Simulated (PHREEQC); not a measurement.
KOH is added in steps, without added water, to 1 kg of water holding 2.1 mmol/kgw Mg(NO3)2, at 25 °C. Oxygen is held at 0.21 atm. The system is closed to CO2. The run lets Brucite precipitate or redissolve, and no other solid.

Base run: PHREEQC, ion-association model, wateq4f.dat. Each further column changes one thing. The table gives pH.

| KOH added (mol) | base | temperature from 25 to 75 °C | diluted 10-fold with water | Mg(NO3)2 replaced by AgNO3 at the same molality | no solid may form |
|---|---|---|---|---|---|
| 0 | 6.90 | 6.17 | 6.99 | ___ | 6.90 |
| 0.000575 | 9.86 | 8.44 | 10.50 | ___ | 10.55 |
| 0.00115 | 9.89 | 8.48 | 10.87 | 9.32 | 10.86 |
| 0.001437 | 9.91 | 8.50 | 11.00 | ___ | 10.96 |
| 0.002012 | 9.96 | 8.54 | 11.18 | 10.02 | 11.12 |
| 0.002587 | 10.02 | 8.61 | 11.31 | 10.70 | 11.24 |
| 0.003162 | 10.10 | 8.69 | 11.41 | ___ | 11.33 |
| 0.00345 | 10.16 | 8.75 | 11.45 | ___ | 11.38 |
| 0.004025 | 10.33 | 8.95 | 11.53 | 11.26 | 11.45 |
| 0.0046 | 10.66 | 9.34 | 11.59 | ___ | 11.51 |

Q: What belongs in the gaps?

A: 
- 0, Mg(NO3)2 replaced by AgNO3 at the same molality: 6.96
- 0.000575, Mg(NO3)2 replaced by AgNO3 at the same molality: 9.13
- 0.001437, Mg(NO3)2 replaced by AgNO3 at the same molality: 9.47
- 0.003162, Mg(NO3)2 replaced by AgNO3 at the same molality: 11.01
- 0.00345, Mg(NO3)2 replaced by AgNO3 at the same molality: 11.11
- 0.0046, Mg(NO3)2 replaced by AgNO3 at the same molality: 11.37

 Away from 25 °C the constants follow the database's enthalpies or fits; those with neither stay at their 25 °C values. In at least one series the solution becomes supersaturated in solids that the run did not let form, among them Brucite. Solids allowed in the column 'Mg(NO3)2 replaced by AgNO3 at the same molality': Ag2O.
